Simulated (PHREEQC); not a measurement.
Part of a PHREEQC output (ion-association model, phreeqc.dat) (species under 1e-09 mol/kgw left out):

```
Initial solution 1.

-----------------------------Solution composition------------------------------

	Elements           Molality       Moles

	Cl                3.500e-04   3.500e-04
	F                 1.800e-01   1.800e-01
	K                 3.500e-04   3.500e-04
	Na                1.873e-01   1.873e-01
	S(6)              7.300e-03   7.300e-03

----------------------------Description of solution----------------------------

                                       pH  =   4.567      Charge balance
                                       pe  =   4.000
    Specific Conductance (µS/cm,  25°C)  = 14735
                        Density (g/cm³)  =   1.00549
                               Volume (L)  =   1.00295
                        Activity of water  =   0.994
                 Ionic strength (mol/kgw)  =   1.834e-01
                       Mass of water (kg)  =   1.000e+00
                 Total alkalinity (eq/kg)  =  -7.300e-03
                       Temperature (°C)  =  25.00
                  Electrical balance (eq)  =  -1.371e-11
 Percent error, 100*(Cat-|An|)/(Cat+|An|)  =  -0.00
                               Iterations  =   6
                                  Total H  = 1.110197e+02
                                  Total O  = 5.553542e+01

----------------------------Distribution of species----------------------------

                                               Log       Log       Log    mole V
   Species          Molality    Activity  Molality  Activity     Gamma  cm³/mol

   H+              3.386e-05   2.712e-05    -4.470    -4.567    -0.096      0.00
   H2O             5.551e+01   9.938e-01     1.744    -0.003     0.000     18.07
Cl            3.500e-04
   Cl-             3.500e-04   2.527e-04    -3.456    -3.597    -0.141     18.44
F             1.800e-01
   F-              1.615e-01   1.153e-01    -0.792    -0.938    -0.146     -0.94
   NaF             8.480e-03   8.845e-03    -2.072    -2.053     0.018      7.26
   HF              4.495e-03   4.689e-03    -2.347    -2.329     0.018     12.50
   HF2-            2.765e-03   2.074e-03    -2.558    -2.683    -0.125     22.44
K             3.500e-04
   K+              3.460e-04   2.486e-04    -3.461    -3.605    -0.144      9.33
   KSO4-           4.032e-06   3.030e-06    -5.394    -5.519    -0.124     34.48
Na            1.873e-01
   Na+             1.773e-01   1.333e-01    -0.751    -0.875    -0.124     -0.95
   NaF             8.480e-03   8.845e-03    -2.072    -2.053     0.018      7.26
   NaSO4-          1.543e-03   1.159e-03    -2.812    -2.936    -0.124     17.37
S(6)          7.300e-03
   SO4-2           5.747e-03   1.735e-03    -2.241    -2.761    -0.520     16.01
   NaSO4-          1.543e-03   1.159e-03    -2.812    -2.936    -0.124     17.37
   HSO4-           6.097e-06   4.573e-06    -5.215    -5.340    -0.125     40.64
   KSO4-           4.032e-06   3.030e-06    -5.394    -5.519    -0.124     34.48

------------------------------Saturation indices-------------------------------

  Phase               SI** log IAP   log K(298 K,   1 atm)

  H2(g)           -17.18    -20.28   -3.10  H2
  H2O(g)           -1.51     -0.00    1.50  H2O
  Halite           -6.04     -4.47    1.57  NaCl
  O2(g)           -48.93    -51.82   -2.89  O2
  Sylvite          -8.10     -7.20    0.90  KCl

**For a gas, SI = log10(fugacity). Fugacity = pressure * phi / 1 atm.
  For ideal gases, phi = 1.
```

Problem. What share of the F does its main species hold, and what mean charge does dissolved F carry?

Solution. F- holds 90 % of the F; over all its species the charge per F is -0.91.

No solid was allowed to form. Rows of some solids may be left out of the saturation table. The pe isn't typed and stays at its default of 4, so the indices of metals, sulfur and redox gases mean little.
